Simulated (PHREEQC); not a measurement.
Part of a PHREEQC output (ion-association model, phreeqc.dat) (species under 1e-09 mol/kgw left out):

```
Initial solution 1.

-----------------------------Solution composition------------------------------

	Elements           Molality       Moles

	F                 2.010e-02   2.010e-02
	N(-3)             1.100e-02   1.100e-02
	S(6)              1.200e-01   1.200e-01
	Si                5.700e-05   5.700e-05

----------------------------Description of solution----------------------------

                                       pH  =   1.036      Charge balance
                                       pe  =   4.000
    Specific Conductance (µS/cm,  85°C)  = 101771
                        Density (g/cm³)  =   0.97556
                               Volume (L)  =   1.03773
                        Activity of water  =   0.995
                 Ionic strength (mol/kgw)  =   1.333e-01
                       Mass of water (kg)  =   1.000e+00
                 Total alkalinity (eq/kg)  =  -2.491e-01
                       Temperature (°C)  =  85.00
                  Electrical balance (eq)  =  -3.328e-15
 Percent error, 100*(Cat-|An|)/(Cat+|An|)  =  -0.00
                               Iterations  =  18
                                  Total H  = 1.113057e+02
                                  Total O  = 5.598644e+01

----------------------------Distribution of species----------------------------

                                               Log       Log       Log    mole V
   Species          Molality    Activity  Molality  Activity     Gamma  cm³/mol

   H+              1.160e-01   9.215e-02    -0.936    -1.036    -0.100      0.00
   H2O             5.551e+01   9.955e-01     1.744    -0.002     0.000     18.60
F             2.010e-02
   HF              2.001e-02   2.064e-02    -1.699    -1.685     0.013     13.97
   F-              6.365e-05   4.535e-05    -4.196    -4.343    -0.147     -2.41
   HF2-            5.343e-06   3.947e-06    -5.272    -5.404    -0.131     22.68
   SiF6-2          1.840e-06   5.538e-07    -5.735    -6.257    -0.521     43.81
N(-3)         1.100e-02
   NH4+            1.075e-02   7.414e-03    -1.969    -2.130    -0.161     18.15
   NH4SO4-         2.548e-04   1.882e-04    -3.594    -3.725    -0.131     47.08
   NH3             1.472e-09   1.518e-09    -8.832    -8.819     0.013     24.17
S(6)          1.200e-01
   HSO4-           1.131e-01   8.357e-02    -0.946    -1.078    -0.131     41.71
   SO4-2           6.628e-03   1.971e-03    -2.179    -2.705    -0.527     16.78
   NH4SO4-         2.548e-04   1.882e-04    -3.594    -3.725    -0.131     47.08
Si            5.700e-05
   H4SiO4          5.516e-05   5.688e-05    -4.258    -4.245     0.013     49.23
   SiF6-2          1.840e-06   5.538e-07    -5.735    -6.257    -0.521     43.81

------------------------------Saturation indices-------------------------------

  Phase               SI** log IAP   log K(358 K,   1 atm)

  Chalcedony       -1.27     -4.24   -2.97  SiO2
  H2(g)           -10.31    -13.44   -3.12  H2
  H2O(g)           -0.25     -0.00    0.25  H2O
  NH3(g)           -9.61     -8.82    0.79  NH3
  O2(g)           -46.28    -49.39   -3.11  O2
  Quartz           -1.00     -4.24   -3.24  SiO2
  SiO2(a)          -1.94     -4.24   -2.30  SiO2

**For a gas, SI = log10(fugacity). Fugacity = pressure * phi / 1 atm.
  For ideal gases, phi = 1.
```

**Question.** What share of the S does its main species hold, and what mean charge does dissolved S carry?

**Answer.** HSO4- holds 94 % of the S; over all its species the charge per S is -1.06.

This is a speciation only: nothing precipitates in the calculation. At this temperature some constants are extrapolated from 25 °C, and those without enthalpy data are left unchanged. SiF6-2 is the database's only silicon fluoride. Rows of some solids may be left out of the saturation table. The pe isn't typed and stays at its default of 4, so the indices of metals, sulfur and redox gases mean little. Solids whose constants lack an enthalpy keep their 25 °C log K in the table.
